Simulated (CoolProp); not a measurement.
A simple Rankine cycle with isopentane: condensing at 328.15 K, boiler at 0.646 MPa, turbine inlet 383 K, turbine efficiency 0.85, pump efficiency 0.8, no recuperator. Each further row changes one setting.

Model: reference Helmholtz-energy equation of state, Lemmon 2006, in CoolProp. It is a short technical equation, of lower accuracy than the large ones.

```json
[
 {"case": "as stated", "thermal efficiency (%)": "7.7", "net work (kJ/kg)": "32.0", "heat in (kJ/kg)": "415", "turbine exit temperature (K)": "360.3", "volume ratio over the turbine": "2.79"},
 {"case": "turbine inlet 403 K", "thermal efficiency (%)": "7.5", "net work (kJ/kg)": "34.5", "heat in (kJ/kg)": "460", "turbine exit temperature (K)": "381.0", "volume ratio over the turbine": "2.76"},
 {"case": "condensing temperature 320.15 K", "thermal efficiency (%)": "9.1", "net work (kJ/kg)": "39.6", "heat in (kJ/kg)": "435", "turbine exit temperature (K)": "355.6", "volume ratio over the turbine": "3.52"},
 {"case": "boiler pressure 0.452 MPa", "thermal efficiency (%)": "5.1", "net work (kJ/kg)": "21.5", "heat in (kJ/kg)": "423", "turbine exit temperature (K)": "369.1", "volume ratio over the turbine": "1.91"},
 {"case": "turbine efficiency 0.75", "thermal efficiency (%)": "6.8", "net work (kJ/kg)": "28.2", "heat in (kJ/kg)": "415", "turbine exit temperature (K)": "362.3", "volume ratio over the turbine": "2.81"}
]
```
